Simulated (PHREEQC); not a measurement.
Part of a PHREEQC output (ion-association model, wateq4f.dat) (species under 1e-09 mol/kgw left out):

```
Initial solution 1.

-----------------------------Solution composition------------------------------

	Elements           Molality       Moles

	Ca                5.900e-04   5.900e-04
	Cl                1.052e-01   1.052e-01
	Cu(2)             5.200e-02   5.200e-02
	S(6)              6.400e-03   6.400e-03

----------------------------Description of solution----------------------------

                                       pH  =   2.052      Charge balance
                                       pe  =   4.000
                        Activity of water  =   0.997
                 Ionic strength (mol/kgw)  =   1.389e-01
                       Mass of water (kg)  =   1.000e+00
                 Total alkalinity (eq/kg)  =  -1.280e-02
                       Temperature (°C)  =  55.00
                  Electrical balance (eq)  =   3.710e-10
 Percent error, 100*(Cat-|An|)/(Cat+|An|)  =   0.00
                               Iterations  =   9
                                  Total H  = 1.110252e+02
                                  Total O  = 5.553182e+01

----------------------------Distribution of species----------------------------

                                               Log       Log       Log    mole V
   Species          Molality    Activity  Molality  Activity     Gamma  cm³/mol

   H+              1.103e-02   8.867e-03    -1.957    -2.052    -0.095      0.00
   H2O             5.551e+01   9.973e-01     1.744    -0.001     0.000     18.28
Ca            5.900e-04
   Ca+2            5.521e-04   1.855e-04    -3.258    -3.732    -0.474     (0)
   CaSO4           3.402e-05   3.513e-05    -4.468    -4.454     0.014     (0)
   CaHSO4+         3.884e-06   2.918e-06    -5.411    -5.535    -0.124     (0)
Cl            1.052e-01
   Cl-             9.229e-02   6.714e-02    -1.035    -1.173    -0.138     (0)
   CuCl+           1.206e-02   8.846e-03    -1.919    -2.053    -0.134     (0)
   CuCl2           4.148e-04   4.283e-04    -3.382    -3.368     0.014     (0)
   CuCl3-          2.254e-07   1.654e-07    -6.647    -6.782    -0.134     (0)
Cu(2)         5.200e-02
   Cu+2            3.727e-02   1.289e-02    -1.429    -1.890    -0.461     (0)
   CuCl+           1.206e-02   8.846e-03    -1.919    -2.053    -0.134     (0)
   CuSO4           2.263e-03   2.337e-03    -2.645    -2.631     0.014     (0)
   CuCl2           4.148e-04   4.283e-04    -3.382    -3.368     0.014     (0)
   CuCl3-          2.254e-07   1.654e-07    -6.647    -6.782    -0.134     (0)
   CuOH+           1.975e-08   1.449e-08    -7.704    -7.839    -0.134     (0)
   Cu2(OH)2+2      4.318e-09   1.376e-09    -8.365    -8.861    -0.497     (0)
S(6)          6.400e-03
   SO4-2           2.338e-03   7.357e-04    -2.631    -3.133    -0.502     (0)
   CuSO4           2.263e-03   2.337e-03    -2.645    -2.631     0.014     (0)
   HSO4-           1.761e-03   1.308e-03    -2.754    -2.883    -0.129     (0)
   CaSO4           3.402e-05   3.513e-05    -4.468    -4.454     0.014     (0)
   CaHSO4+         3.884e-06   2.918e-06    -5.411    -5.535    -0.124     (0)

------------------------------Saturation indices-------------------------------

  Phase               SI** log IAP   log K(328 K,   1 atm)

  Antlerite        -8.89     -0.60    8.29  Cu3(OH)4SO4
  Atacamite        -4.89      1.20    6.09  Cu2(OH)3Cl
  Brochantite     -13.73      1.61   15.34  Cu4(OH)6SO4
  Chalcanthite     -2.49     -5.03   -2.54  CuSO4:5H2O
  Cu(OH)2          -5.41      2.21    7.62  Cu(OH)2
  CuOCuSO4        -11.96     -2.81    9.15  CuO:CuSO4
  CuSO4            -6.82     -5.02    1.79  CuSO4
  Gypsum           -2.23     -6.87   -4.64  CaSO4:2H2O
  H2(g)           -12.10    -15.37   -3.27  H2
  H2O(g)           -0.81     -0.00    0.80  H2O
  Langite         -12.52      1.61   14.14  Cu4(OH)6SO4:H2O
  Melanothallite   -7.14     -4.24    2.90  CuCl2
  O2(g)           -49.79    -52.84   -3.05  O2
  Portlandite     -20.35      0.37   20.72  Ca(OH)2
  Tenorite         -4.39      2.21    6.60  CuO

**For a gas, SI = log10(fugacity). Fugacity = pressure * phi / 1 atm.
  For ideal gases, phi = 1.
```

Problem. What share of the Cl does its main species hold, and what mean charge does dissolved Cl carry?

Solution. Cl- holds 88 % of the Cl; over all its species the charge per Cl is -0.76.

Precipitation was switched off in this run. Species that the database lacks are ignored. Away from 25 °C the constants follow the database's enthalpies or fits; those with neither stay at their 25 °C values. Rows of some solids may be left out of the saturation table. The pe isn't typed and stays at its default of 4, so the indices of metals, sulfur and redox gases mean little. Solids whose constants lack an enthalpy keep their 25 °C log K in the table.
